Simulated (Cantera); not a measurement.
Standard-state values (1 bar) from the NASA 1993 polynomials, evaluated with Cantera. Values are per mole of reaction as written; species without (g) are pure solids or liquids, kept so even where they would boil at 1 bar.

Ca(g) + 2 NH4Cl → CaCl2 + H2(g) + 2 NH3(g), with ΔH° = -436.4 kJ and ΔS° = 275.9 J/K at 300 K.

Question: How far is the shortcut ΔG° ≈ ΔH°(300 K) − T·ΔS°(300 K) from the full temperature-dependent value at 398, 473, 548, 623, 698 K?

Answer: 
```tsv
T (K)	shortcut (kJ)	full (kJ)	difference (kJ)	difference in log10 K
398	-546.2	-545.8	-0.4	0.05
473	-566.9	-565.2	-1.7	0.19
548	-587.6	-583.3	-4.3	0.41
623	-608.3	-601.2	-7.1	0.59
698	-629.0	-618.9	-10.1	0.76
```
The shortcut ignores the heat-capacity change of the reaction.
